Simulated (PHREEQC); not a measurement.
PHREEQC input (ion-association model, phreeqc.dat):

```
SOLUTION 1
  temp 25
  units mmol/kgw
  pH 7 charge
  Cl 0.68
  Pb 0.34
  N(5) 0.07
  K 0.07
END
```

Output (species under 1e-12 mol/kgw left out):

```
Initial solution 1.

-----------------------------Solution composition------------------------------

	Elements           Molality       Moles

	Cl                6.800e-04   6.800e-04
	K                 7.000e-05   7.000e-05
	N(5)              7.000e-05   7.000e-05
	Pb                3.400e-04   3.400e-04

----------------------------Description of solution----------------------------

                                       pH  =   5.625      Charge balance
                                       pe  =   4.000
    Specific Conductance (µS/cm,  25°C)  = 105
                        Density (g/cm³)  =   0.99713
                               Volume (L)  =   1.00298
                        Activity of water  =   1.000
                 Ionic strength (mol/kgw)  =   1.072e-03
                       Mass of water (kg)  =   1.000e+00
                 Total alkalinity (eq/kg)  =   1.754e-14
                       Temperature (°C)  =  25.00
                  Electrical balance (eq)  =   2.223e-13
 Percent error, 100*(Cat-|An|)/(Cat+|An|)  =   0.00
                               Iterations  =   6
                                  Total H  = 1.110124e+02
                                  Total O  = 5.550643e+01

----------------------------Distribution of species----------------------------

                                               Log       Log       Log    mole V
   Species          Molality    Activity  Molality  Activity     Gamma  cm³/mol

   H+              2.454e-06   2.370e-06    -5.610    -5.625    -0.015      0.00
   OH-             4.432e-09   4.271e-09    -8.353    -8.369    -0.016     -4.11
   H2O             5.551e+01   1.000e+00     1.744    -0.000     0.000     18.07
Cl            6.800e-04
   Cl-             6.724e-04   6.480e-04    -3.172    -3.188    -0.016     18.08
   PbCl+           7.613e-06   7.338e-06    -5.118    -5.134    -0.016      7.95
   PbCl2           7.534e-09   7.535e-09    -8.123    -8.123     0.000     34.97
   PbCl3-          4.024e-12   3.879e-12   -11.395   -11.411    -0.016     65.95
K             7.000e-05
   K+              7.000e-05   6.746e-05    -4.155    -4.171    -0.016      9.01
N(5)          7.000e-05
   NO3-            6.971e-05   6.716e-05    -4.157    -4.173    -0.016     29.49
   PbNO3+          2.932e-07   2.825e-07    -6.533    -6.549    -0.016     (0)
Pb            3.400e-04
   Pb+2            3.296e-04   2.844e-04    -3.482    -3.546    -0.064    -15.54
   PbCl+           7.613e-06   7.338e-06    -5.118    -5.134    -0.016      7.95
   PbOH+           2.428e-06   2.340e-06    -5.615    -5.631    -0.016     (0)
   PbNO3+          2.932e-07   2.825e-07    -6.533    -6.549    -0.016     (0)
   Pb2OH+3         2.076e-08   1.490e-08    -7.683    -7.827    -0.144     (0)
   PbCl2           7.534e-09   7.535e-09    -8.123    -8.123     0.000     34.97
   Pb(OH)2         3.841e-10   3.842e-10    -9.416    -9.415     0.000     (0)
   PbCl3-          4.024e-12   3.879e-12   -11.395   -11.411    -0.016     65.95
   Pb3(OH)4+2      1.115e-12   9.620e-13   -11.953   -12.017    -0.064     (0)

------------------------------Saturation indices-------------------------------

  Phase               SI** log IAP   log K(298 K,   1 atm)

  H2(g)           -19.30    -22.40   -3.10  H2
  H2O(g)           -1.50     -0.00    1.50  H2O
  O2(g)           -44.69    -47.58   -2.89  O2
  Pb(OH)2          -0.45      7.70    8.15  Pb(OH)2
  Sylvite          -8.26     -7.36    0.90  KCl

**For a gas, SI = log10(fugacity). Fugacity = pressure * phi / 1 atm.
  For ideal gases, phi = 1.
```

No solid was allowed to form. Complexes and solids missing from the database can't appear. Rows of some solids may be left out of the saturation table. The pe isn't typed and stays at its default of 4, so the indices of metals, sulfur and redox gases mean little.
